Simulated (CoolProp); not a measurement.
A single-stage vapour-compression cycle with the fluid: evaporating at 328.15 K (dew point), condensing at 353.15 K (bubble point), superheat 8 K, subcooling 5 K, compressor efficiency 0.75, no pressure losses. The same conditions are run with several fluids, on thermodynamics alone (safety and materials aside).

Computed with CoolProp (reference Helmholtz-energy equation of state of each fluid (carbonyl sulfide: Lemmon 2006; CF3OCH3 (HFE-143m): Akasaka 2012; chloromethane (R40): Thol 2014; n-pentane: Thol 2019; ammonia: Gao 2020; R114: Platzer 1990)). The equations of Platzer and Polt are older, rougher fits.

| fluid | cooling COP | pressure ratio | discharge temperature (K) | refrigerating effect (kJ/kg) | volumetric capacity (kJ/m³) |
|---|---|---|---|---|---|
| carbonyl sulfide | 7.77 | 1.62 | 380.7 | 182 | 13000 |
| CF3OCH3 (HFE-143m) | 8.06 | 1.75 | 364.2 | 124 | 7370 |
| chloromethane (R40) | 8.69 | 1.73 | 383.5 | 308 | 8410 |
| n-pentane | 9.20 | 1.99 | 357.3 | 306 | 1560 |
| ammonia | 8.51 | 1.79 | 392.0 | 950 | 16200 |
| R114 | 8.81 | 1.82 | 357.9 | 100 | 3540 |
